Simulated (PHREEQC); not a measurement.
Part of a PHREEQC output (ion-association model, wateq4f.dat) (species under 1e-09 mol/kgw left out):

```
Initial solution 1.

-----------------------------Solution composition------------------------------

	Elements           Molality       Moles

	Cs                7.000e-02   7.000e-02
	K                 7.700e-03   7.700e-03
	P                 2.000e-03   2.000e-03
	Si                8.500e-04   8.500e-04

----------------------------Description of solution----------------------------

                                       pH  =  12.740      Charge balance
                                       pe  =   4.000
                        Activity of water  =   0.997
                 Ionic strength (mol/kgw)  =   8.360e-02
                       Mass of water (kg)  =   1.000e+00
                 Total alkalinity (eq/kg)  =   7.570e-02
                       Temperature (°C)  =  25.00
                  Electrical balance (eq)  =  -4.266e-11
 Percent error, 100*(Cat-|An|)/(Cat+|An|)  =  -0.00
                               Iterations  =  11
                                  Total H  = 1.110856e+02
                                  Total O  = 5.558834e+01

----------------------------Distribution of species----------------------------

                                               Log       Log       Log    mole V
   Species          Molality    Activity  Molality  Activity     Gamma  cm³/mol

   OH-             7.072e-02   5.481e-02    -1.150    -1.261    -0.111     (0)
   H2O             5.551e+01   9.974e-01     1.744    -0.001     0.000     18.07
Cs            7.000e-02
   Cs+             7.000e-02   5.540e-02    -1.155    -1.257    -0.102     (0)
K             7.700e-03
   K+              7.699e-03   5.984e-03    -2.114    -2.223    -0.109     (0)
   KHPO4-          1.317e-06   1.052e-06    -5.880    -5.978    -0.097     (0)
P             2.000e-03
   PO4-3           1.772e-03   2.232e-04    -2.751    -3.651    -0.900     (0)
   HPO4-2          2.265e-04   9.018e-05    -3.645    -4.045    -0.400     (0)
   KHPO4-          1.317e-06   1.052e-06    -5.880    -5.978    -0.097     (0)
Si            8.500e-04
   H3SiO4-         4.949e-04   3.870e-04    -3.305    -3.412    -0.107     (0)
   H2SiO4-2        3.546e-04   1.445e-04    -3.450    -3.840    -0.390     (0)
   H4SiO4          4.689e-07   4.781e-07    -6.329    -6.321     0.008     (0)

------------------------------Saturation indices-------------------------------

  Phase               SI** log IAP   log K(298 K,   1 atm)

  Chalcedony       -2.77     -6.32   -3.55  SiO2
  Cristobalite     -2.73     -6.32   -3.59  SiO2
  H2(g)           -33.48    -36.63   -3.15  H2
  H2O(g)           -1.51     -0.00    1.51  H2O
  O2(g)           -16.23    -19.12   -2.89  O2
  Quartz           -2.34     -6.32   -3.98  SiO2
  Silicagel        -3.30     -6.32   -3.02  SiO2
  SiO2(a)          -3.61     -6.32   -2.71  SiO2

**For a gas, SI = log10(fugacity). Fugacity = pressure * phi / 1 atm.
  For ideal gases, phi = 1.
```

Question: What share of the P does its main species hold, and what mean charge does dissolved P carry?

Answer: PO4-3 holds 89 % of the P; over all its species the charge per P is -2.89.

No solid was allowed to form. H3PO4, which wateq4f.dat lacks, is added to it with the constant of phreeqc.dat. Rows of some solids may be left out of the saturation table. The pe isn't typed and stays at its default of 4, so the indices of metals, sulfur and redox gases mean little.
